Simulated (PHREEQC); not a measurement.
A solution holds 0.029 mol/kgw HF, 0.023 mol/kgw (CH3)4NF and 0.0057 mol/kgw H3PO4, at 25 °C. Closed to the air; pH follows from the charge balance.

Equilibrium calculation in PHREEQC: ion-association model, phreeqc.dat.

```json
[
 {"quantity": "pH", "before": "2.87", "after": "3.25"},
 {"quantity": "ionic strength (mol/kgw)", "before": "0.0245", "after": "0.0527"},
 {"quantity": "HF (mol/kgw)", "before": "0.0303", "after": "0.0289"},
 {"quantity": "F- (mol/kgw)", "before": "0.0176", "after": "0.0426"},
 {"quantity": "H2PO4- (mol/kgw)", "before": "0.00487", "after": "0.00534"},
 {"quantity": "HF2- (mol/kgw)", "before": "0.00205", "after": "0.00473"}
]
```

**Question.** What was changed between the two runs?
A) temperature from 25 to 65 °C
B) (CH3)4NF left out
C) diluted 5-fold with water
D) HF replaced by KHF2 at the same molality
E) HF left out

**Answer.** D, HF replaced by KHF2 at the same molality

This is a speciation only: nothing precipitates in the calculation. (CH3)4N+ isn't in the database: it is added as a free cation with an ion size of 4 Å.
